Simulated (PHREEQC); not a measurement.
**Metal-bearing waste water: speciation**

Solution (50 °C): 5.2 mmol/kgw FeCl3, 6.8 mmol/kgw NaH2PO4 and 0.043 mmol/kgw Na2SO4. Closed to the air; pH follows from the charge balance.

All values are PHREEQC results (ion-association model, wateq4f.dat), not measurements.

Question: Give the saturation index SI = log(IAP/K) of Hematite (Fe2O3), Halite (NaCl), before anything precipitates. Which could form?

Answer: Hematite +14.33; Halite -5.74. Supersaturated: Hematite. (pH 3.19.)

H3PO4, which wateq4f.dat lacks, is added to it with the constant of phreeqc.dat. Away from 25 °C the constants follow the database's enthalpies or fits; those with neither stay at their 25 °C values.

A positive SI says that a solid can form, not how fast.
